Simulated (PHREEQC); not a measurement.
1.9 g of hydrous ferric oxide (600 m²/g; 0.2 weak and 0.005 strong sites per Fe, Dzombak-Morel constants, diffuse double layer) in 1 kg of water with 0.3 mol/kgw of an inert sodium salt and 0.0015 mol Na2SO4, 0.0061 mol CdCl2 and 1.9e-05 mol MnCl2, at 25 °C; the pH is set by adding NaOH or the inert anion's acid. No oxygen is let in. No CO2 enters from the air. Nothing may precipitate in this run.

The series has 17 steps of pH, from 3 to 11.

Computed with PHREEQC (ion-association model, wateq4f.dat).

### Question
Near which pH is half of the S sorbed, and on which side is more sorbed?

### Answer
Near pH 5.5, with more sorbed at lower pH.

### Question
Near which pH is half of the Mn sorbed, and on which side is more sorbed?

### Answer
Near pH 10.6, with more sorbed at higher pH.

Along this series the solution becomes supersaturated in solids that the run did not let form, among them Pyrochroite, Cd(OH)2, CdOHCl. The oxide is taken as insoluble; below pH 4 it would dissolve.
